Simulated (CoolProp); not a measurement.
The fluid at 298.15 K and 0.269 MPa flows at 17 m/s in a round tube of 6 mm bore and 1.5 µm roughness, fully developed (64/Re and Nu = 3.66 if laminar; Colebrook and Gnielinski if turbulent). The same conditions are run with several fluids, on thermodynamics alone (safety and materials aside).

Values from CoolProp's reference Helmholtz-energy equation of state of each fluid (CF4 (R14): Platzer 1990; oxygen: Schmidt 1985; CHF3 (R23): Penoncello 2003; sulfur hexafluoride: Guder 2009; C2F6 (R116): Lemmon 2006). The equations of Platzer and Polt are older, rougher fits.

Question: Rank CF4 (R14), oxygen, CHF3 (R23), sulfur hexafluoride, C2F6 (R116) by Reynolds number, highest first.

Answer: C2F6 (R116) (111000), sulfur hexafluoride (109000), CF4 (R14) (56800), CHF3 (R23) (53100), oxygen (17200)

```csv
fluid,Darcy friction factor,pressure drop (Pa/m),heat-transfer coefficient (W/(m² K)),mass flow (kg/h)
CF4 (R14),0.0212,4930,337,16.7
oxygen,0.0274,2290,206,6.02
CHF3 (R23),0.0215,4020,286,13.4
sulfur hexafluoride,0.0190,7470,486,28.3
C2F6 (R116),0.0189,7020,541,26.7
```

Transport values come from each fluid's own correlations; those of CF4 (R14), C2F6 (R116) are estimates that may be off by 10 % or more.
